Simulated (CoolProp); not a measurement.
A single-stage vapour-compression cycle with the fluid: evaporating at 228.15 K (dew point), condensing at 282.15 K (bubble point), superheat 2 K, subcooling 0 K, compressor efficiency 0.65, no pressure losses. The same conditions are run with several fluids, on thermodynamics alone (safety and materials aside).

Model: reference Helmholtz-energy equation of state of each fluid (isobutane: Bücker 2006; R404A: Lemmon 2003; ammonia: Gao 2020; 1-butene: Lemmon 2005; propane: Lemmon 2009; R134a: Tillner-Roth 1994), in CoolProp. Blends and air are pseudo-pure fits.

```json
[
 {"fluid": "isobutane", "cooling COP": "2.21", "pressure ratio": "9.66", "discharge temperature (K)": "314.6", "refrigerating effect (kJ/kg)": "277", "volumetric capacity (kJ/m³)": "…"},
 {"fluid": "R404A", "cooling COP": "…", "pressure ratio": "7.75", "discharge temperature (K)": "317.4", "refrigerating effect (kJ/kg)": "…", "volumetric capacity (kJ/m³)": "717"},
 {"fluid": "ammonia", "cooling COP": "2.14", "pressure ratio": "10.9", "discharge temperature (K)": "477.9", "refrigerating effect (kJ/kg)": "1160", "volumetric capacity (kJ/m³)": "…"},
 {"fluid": "1-butene", "cooling COP": "2.26", "pressure ratio": "10.7", "discharge temperature (K)": "329.0", "refrigerating effect (kJ/kg)": "…", "volumetric capacity (kJ/m³)": "…"},
 {"fluid": "propane", "cooling COP": "2.18", "pressure ratio": "6.95", "discharge temperature (K)": "325.1", "refrigerating effect (kJ/kg)": "303", "volumetric capacity (kJ/m³)": "642"},
 {"fluid": "R134a", "cooling COP": "2.18", "pressure ratio": "10.2", "discharge temperature (K)": "…", "refrigerating effect (kJ/kg)": "160", "volumetric capacity (kJ/m³)": "341"}
]
```

Question: Complete the blanks.

Answer: 
- isobutane, volumetric capacity (kJ/m³): 188
- R404A, cooling COP: 2.03
- R404A, refrigerating effect (kJ/kg): 129
- ammonia, volumetric capacity (kJ/m³): 573
- 1-butene, refrigerating effect (kJ/kg): 314
- 1-butene, volumetric capacity (kJ/m³): 155
- R134a, discharge temperature (K): 327.4
